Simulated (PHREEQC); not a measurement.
Solution A (0.0082 mol NaH2PO4, 0.00033 mol NH3 and 0.0002 mol NaCl per kg of water) is mixed with solution B (2.2 mmol/kgw TMAH and 0.0053 mmol/kgw CO2) at 87 °C; shares are by mass of water, 1 kg in all. Oxygen alone is held at its pressure in air (log pO2 = -0.68). CO2 from the air is kept out. Only these solids could form: Halite.

The series has 11 steps of share of solution B, from 0 to 1.

All values are PHREEQC results (ion-association model, phreeqc.dat), not measurements.

### Question
Between which two steps does the pH jump most, and from what to what?

### Answer
Between share of solution B = 0.7 and 0.8: from 7.24 to 8.62.

(CH3)4N+ isn't in the database: it is added as a free cation with an ion size of 4 Å. Away from 25 °C the constants follow the database's enthalpies or fits; those with neither stay at their 25 °C values.
